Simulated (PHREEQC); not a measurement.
HCl is added in steps, without added water, to 1 kg of water holding 0.0022 mol Na2S, 0.00025 mol NaOH and 1.3e-05 mol NaAsO2, at 25 °C. The system is closed to oxygen. The system is closed to CO2. Only these solids could form: Arsenolite, Orpiment, Halite.

Base run: PHREEQC, ion-association model, wateq4f.dat. Each further column changes one thing. The table gives pH.

```csv
HCl added (mol),base,0.0025 mol/kgw HCl added,temperature from 25 to 10 °C,Na2S replaced by NaCl at the same molality,no solid may form
0,11.34,8.76,11.88,10.37,11.34
0.001063,11.10,6.91,11.63,3.12,11.10
0.001594,10.89,6.45,11.42,2.90,10.89
0.002656,7.95,3.34,8.18,2.65,7.95
0.003187,7.22,3.02,7.45,2.56,7.22
0.00425,6.26,2.71,6.49,2.43,6.26
0.005313,3.22,2.54,3.22,2.33,3.21
0.005844,2.96,2.47,2.96,2.29,2.96
0.006906,2.68,2.36,2.68,2.22,2.68
0.007437,2.59,2.32,2.59,2.18,2.59
0.0085,2.45,2.24,2.45,2.12,2.45
```

The polysulfide entries of wateq4f.dat were taken out for this run. Constants without temperature data keep their 25 °C values here.  In at least one series the solution becomes supersaturated in solids that the run did not let form, among them Orpiment. Solids allowed in the column 'Na2S replaced by NaCl at the same molality': Arsenolite, Halite.
